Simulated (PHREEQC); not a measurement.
Part of a PHREEQC output (ion-association model, wateq4f.dat) (species under 1e-09 mol/kgw left out):

```
Initial solution 1.

-----------------------------Solution composition------------------------------

	Elements           Molality       Moles

	F                 9.100e-01   9.100e-01
	Na                7.400e-01   7.400e-01
	Si                2.200e-05   2.200e-05

----------------------------Description of solution----------------------------

                                       pH  =   3.979      Charge balance
                                       pe  =   4.000
                        Activity of water  =   0.975
                 Ionic strength (mol/kgw)  =   6.625e-01
                       Mass of water (kg)  =   1.000e+00
                 Total alkalinity (eq/kg)  =  -1.700e-01
                       Temperature (°C)  =  25.00
                  Electrical balance (eq)  =  -9.781e-14
 Percent error, 100*(Cat-|An|)/(Cat+|An|)  =  -0.00
                               Iterations  =   9
                                  Total H  = 1.111823e+02
                                  Total O  = 5.550622e+01

----------------------------Distribution of species----------------------------

                                               Log       Log       Log    mole V
   Species          Molality    Activity  Molality  Activity     Gamma  cm³/mol

   H+              1.390e-04   1.050e-04    -3.857    -3.979    -0.122      0.00
   H2O             5.551e+01   9.753e-01     1.744    -0.011     0.000     18.07
F             9.100e-01
   F-              5.506e-01   3.360e-01    -0.259    -0.474    -0.214     (0)
   HF2-            1.118e-01   6.824e-02    -0.952    -1.166    -0.214     (0)
   NaF             7.768e-02   9.048e-02    -1.110    -1.043     0.066     (0)
   HF              4.543e-02   5.292e-02    -1.343    -1.276     0.066     (0)
   H2F2            6.266e-03   7.299e-03    -2.203    -2.137     0.066     (0)
   SiF6-2          2.200e-05   4.284e-06    -4.658    -5.368    -0.711     (0)
Na            7.400e-01
   Na+             6.623e-01   4.679e-01    -0.179    -0.330    -0.151     (0)
   NaF             7.768e-02   9.048e-02    -1.110    -1.043     0.066     (0)
Si            2.200e-05
   SiF6-2          2.200e-05   4.284e-06    -4.658    -5.368    -0.711     (0)

------------------------------Saturation indices-------------------------------

  Phase               SI** log IAP   log K(298 K,   1 atm)

  Chalcedony      -13.26    -16.81   -3.55  SiO2
  Cristobalite    -13.23    -16.81   -3.59  SiO2
  H2(g)           -15.96    -19.11   -3.15  H2
  H2O(g)           -1.52     -0.01    1.51  H2O
  O2(g)           -51.29    -54.19   -2.89  O2
  Quartz          -12.83    -16.81   -3.98  SiO2
  Silicagel       -13.80    -16.81   -3.02  SiO2
  SiO2(a)         -14.10    -16.81   -2.71  SiO2

**For a gas, SI = log10(fugacity). Fugacity = pressure * phi / 1 atm.
  For ideal gases, phi = 1.
```

Question: What share of the Na does its main species hold, and what mean charge does dissolved Na carry?

Answer: Na+ holds 90 % of the Na; over all its species the charge per Na is 0.90.

Precipitation was switched off in this run. Species that the database lacks are ignored. SiF6-2 is the database's only silicon fluoride. Rows of some solids may be left out of the saturation table. The pe isn't typed and stays at its default of 4, so the indices of metals, sulfur and redox gases mean little.
